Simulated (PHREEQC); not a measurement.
Part of a PHREEQC output (ion-association model, phreeqc.dat) (species under 1e-09 mol/kgw left out):

```
Initial solution 1.

-----------------------------Solution composition------------------------------

	Elements           Molality       Moles

	Cl                5.320e-02   5.320e-02
	Cu(2)             4.600e-03   4.600e-03
	Fe(2)             2.200e-02   2.200e-02
	S(6)              4.600e-02   4.600e-02

----------------------------Description of solution----------------------------

                                       pH  =   1.304      Charge balance
                                       pe  =   4.000
    Specific Conductance (µS/cm,  40°C)  = 33038
                        Density (g/cm³)  =   1.00025
                               Volume (L)  =   1.00766
                        Activity of water  =   0.997
                 Ionic strength (mol/kgw)  =   1.305e-01
                       Mass of water (kg)  =   1.000e+00
                 Total alkalinity (eq/kg)  =  -9.200e-02
                       Temperature (°C)  =  40.00
                           Pressure (atm)  = 50.00
                  Electrical balance (eq)  =   3.851e-16
 Percent error, 100*(Cat-|An|)/(Cat+|An|)  =   0.00
                               Iterations  =   9
                                  Total H  = 1.111044e+02
                                  Total O  = 5.569022e+01

----------------------------Distribution of species----------------------------

                                               Log       Log       Log    mole V
   Species          Molality    Activity  Molality  Activity     Gamma  cm³/mol

   H+              6.116e-02   4.960e-02    -1.214    -1.304    -0.091      0.00
   H2O             5.551e+01   9.970e-01     1.744    -0.001     0.000     18.12
Cl            5.320e-02
   Cl-             5.245e-02   3.893e-02    -1.280    -1.410    -0.129     18.64
   FeCl+           3.941e-04   3.002e-04    -3.404    -3.523    -0.118     (0)
   CuCl+           3.445e-04   2.567e-04    -3.463    -3.591    -0.128     -2.12
   CuCl2           5.752e-06   5.928e-06    -5.240    -5.227     0.013     45.31
   CuCl3-          1.599e-09   1.191e-09    -8.796    -8.924    -0.128     (0)
Cu(2)         4.600e-03
   Cu+2            3.383e-03   1.229e-03    -2.471    -2.911    -0.440    -25.58
   CuSO4           8.668e-04   8.932e-04    -3.062    -3.049     0.013     14.62
   CuCl+           3.445e-04   2.567e-04    -3.463    -3.591    -0.128     -2.12
   CuCl2           5.752e-06   5.928e-06    -5.240    -5.227     0.013     45.31
   CuCl3-          1.599e-09   1.191e-09    -8.796    -8.924    -0.128     (0)
Fe(2)         2.200e-02
   Fe+2            1.543e-02   5.602e-03    -1.812    -2.252    -0.440    -20.19
   FeSO4           4.159e-03   4.286e-03    -2.381    -2.368     0.013      6.05
   FeHSO4+         2.020e-03   1.539e-03    -2.695    -2.813    -0.118     (0)
   FeCl+           3.941e-04   3.002e-04    -3.404    -3.523    -0.118     (0)
S(6)          4.600e-02
   HSO4-           2.882e-02   2.195e-02    -1.540    -1.659    -0.118     41.22
   SO4-2           1.014e-02   3.372e-03    -1.994    -2.472    -0.478     17.03
   FeSO4           4.159e-03   4.286e-03    -2.381    -2.368     0.013      6.05
   FeHSO4+         2.020e-03   1.539e-03    -2.695    -2.813    -0.118     (0)
   CuSO4           8.668e-04   8.932e-04    -3.062    -3.049     0.013     14.62

------------------------------Saturation indices-------------------------------

  Phase               SI** log IAP   log K(313 K,  50 atm)

  H2(g)           -10.69    -13.84   -3.15  H2
  H2O(g)           -1.12     -0.00    1.12  H2O
  Melanterite      -2.59     -4.73   -2.15  FeSO4:7H2O
  O2(g)           -57.12    -60.13   -3.01  O2

**For a gas, SI = log10(fugacity). Fugacity = pressure * phi / 1 atm.
  For ideal gases, phi = 1.
```

Task: What share of the Cu does its main species hold, and what mean charge does dissolved Cu carry?

Result: Cu+2 holds 74 % of the Cu; over all its species the charge per Cu is 1.55.

Precipitation was switched off in this run. Species that the database lacks are ignored. Under pressure, the constants of complexes without a molar volume in the database are unreliable. Constants without temperature data keep their 25 °C values here. Rows of some solids may be left out of the saturation table. The pe isn't typed and stays at its default of 4, so the indices of metals, sulfur and redox gases mean little. Solids whose constants lack an enthalpy keep their 25 °C log K in the table. Solids without a molar volume get a wrong pressure term in the table.
